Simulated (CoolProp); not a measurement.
The fluid at 298.15 K and 0.995 MPa flows at 1.8 m/s in a round tube of 10 mm bore and 15 µm roughness, fully developed (64/Re and Nu = 3.66 if laminar; Colebrook and Gnielinski if turbulent). The same conditions are run with several fluids, on thermodynamics alone (safety and materials aside).

The numbers come from the reference Helmholtz-energy equation of state of each fluid (n-heptane: Span 2003; R152A: Outcalt 1996; n-pentane: Thol 2019; R1234ze(E): Thol 2016; R236FA: Pan 2012) in CoolProp.

```tsv
fluid	Reynolds number	Darcy friction factor	pressure drop (Pa/m)	heat-transfer coefficient (W/(m² K))	mass flow (kg/h)
n-heptane	31100	0.0269	2970	2970	346
R152A	99900	0.0237	3460	5010	459
n-pentane	61500	0.0248	2500	3950	317
R1234ze(E)	111000	0.0236	4450	4440	593
R236FA	84600	0.0240	5310	3900	694
```

Transport values come from each fluid's own correlations; those of R152A, n-pentane, R1234ze(E), R236FA are estimates that may be off by 10 % or more.
